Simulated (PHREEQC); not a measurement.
# Acid rinse or clean: speciation

Make-up at 25 °C: 0.17 mmol/kgw HNO3, 0.0085 mmol/kgw CaCl2 and 1.5 mmol/kgw CuCl2. Closed to the air; pH follows from the charge balance.

The numbers come from PHREEQC with the ion-association model, wateq4f.dat.

Give the saturation index SI = log(IAP/K) of Tenorite (CuO), Atacamite (Cu2(OH)3Cl), Cu(OH)2 (Cu(OH)2), before anything precipitates. Which could form?

Tenorite -2.97; Atacamite -4.40; Cu(OH)2 -3.99. All of them are undersaturated. (pH 3.80.)

A positive SI says that a solid can form, not how fast.
